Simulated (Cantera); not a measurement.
## Premixed flame

A freely propagating, adiabatic, planar premixed flame of C₂H₄ : O₂ : N₂ = 1 : 2.31 : 8.68 (molar parts), unburnt at 375 K and 100.0 Torr; mixture-averaged transport, grid criteria slope 0.08 and curve 0.16, no radiation.

Model: GRI-Mech 3.0 (53 species, 325 reactions), integrated in Cantera. GRI-Mech 3.0 was tuned for natural gas; its chemistry of ethylene as a main component is partial and can be far from experiment. Burning velocities carry a grid error of a few per cent, more on coarse grids.

```csv
z (mm),T (K),u (m/s),x C₂H₄,x O₂,x H₂O₂,x CH₄,x CH₂CO,x NO
-4.82,375,1.48,0.0834,0.193,<1e-8,<1e-8,<1e-8,<1e-8
-3.22,375,1.48,0.0833,0.192,1.56e-8,1.66e-7,<1e-8,<1e-8
-2.41,376,1.48,0.0832,0.192,1.72e-7,1.63e-6,4.15e-8,<1e-8
-1.61,389,1.54,0.0825,0.190,3.45e-6,3.13e-5,2.64e-6,1.24e-8
-0.804,734,2.98,0.0692,0.164,3.20e-5,0.000774,0.000450,6.96e-7
-0.402,1200,5.00,0.0434,0.120,3.46e-5,0.00126,0.00238,2.72e-6
0,1621,6.91,0.0151,0.0730,4.05e-6,0.000919,0.00291,7.62e-6
0.402,1885,8.13,0.00240,0.0404,3.77e-7,0.000342,0.00108,1.67e-5
0.804,1996,8.63,0.000183,0.0228,7.35e-8,7.37e-5,0.000195,2.76e-5
1.61,2039,8.78,3.62e-7,0.0109,2.49e-8,1.40e-6,2.12e-6,4.17e-5
3.22,2055,8.81,<1e-8,0.00724,2.24e-8,<1e-8,<1e-8,4.89e-5
6.43,2066,8.84,<1e-8,0.00651,2.10e-8,<1e-8,<1e-8,5.23e-5
12.9,2081,8.89,<1e-8,0.00616,1.97e-8,<1e-8,<1e-8,5.78e-5
```
x: mole fraction of selected species; z is measured from the peak of heat release.

laminar burning velocity: 148 cm/s
thermal thickness: 1.61 mm
peak x(H₂O₂): 3.85e-5
peak x(CH₄): 0.00126
peak x(CH₂CO): 0.00322
grid points: 173
